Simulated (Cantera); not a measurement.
A perfectly stirred reactor is fed with 3.87 % C2H6, 20.2 % O2, 75.9 % N2, equivalence ratio 0.67, at 5.00 bar; it is adiabatic with a 650 K inlet, and is followed from long to short residence time, starting on the burning branch (τ in s: 0.28, 0.087, 0.027, 0.0086, 0.0027, 0.00084, 0.00026, 8.3e-05, 2.6e-05).

Model: GRI-Mech 3.0 (53 species, 325 reactions), integrated in Cantera.

One state of this run: T (K) = 1792; x C2H6 = 0.000249; x O2 = 0.0824; x C2H4 = 0.000216; x H2O = 0.103; x CH3 = 0.000195; x CH2 = 9.75e-6; x C2H2 = 4.04e-5. x: mole fraction; the columns are a selection and need not sum to one.

Problem. Which value of τ (s) does it belong to?
A. 0.087
B. 2.6e-5
C. 8.3e-5
D. 0.00026

Solution. B, 2.6e-5
